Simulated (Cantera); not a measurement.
Predominance diagram of Ca at 1900 K against the partial pressures of O2 and Br2 (log10, bar). Source: NASA polynomial tables (part measured, part estimated), evaluated in Cantera. Candidates: Ca(l), CaBr2(l), CaO(s). Only these pure phases compete in this equilibrium. Not in the tables: oxide halides.

**Question.** Which phase is stable at these pairs, and which metal-bearing vapour leads over it? (-2.7, 0); (-3.3, 0); (-6.7, -3.3); (-2, -3.3); (-6.3, -4.4); (-3.3, -5.6); (-0.3, -6.7)

**Answer.** 
| log p(O2) | log p(Br2) | phase | chief vapour | log p (bar) |
|---|---|---|---|---|
| -2.7 | 0 | CaBr2(l) | CaBr2 | -0.5 |
| -3.3 | 0 | CaBr2(l) | CaBr2 | -0.5 |
| -6.7 | -3.3 | CaBr2(l) | CaBr2 | -0.5 |
| -2 | -3.3 | CaO(s) | CaBr2 | -1.8 |
| -6.3 | -4.4 | CaO(s) | CaBr2 | -0.8 |
| -3.3 | -5.6 | CaO(s) | CaBr2 | -3.5 |
| -0.3 | -6.7 | CaO(s) | CaBr2 | -6.1 |
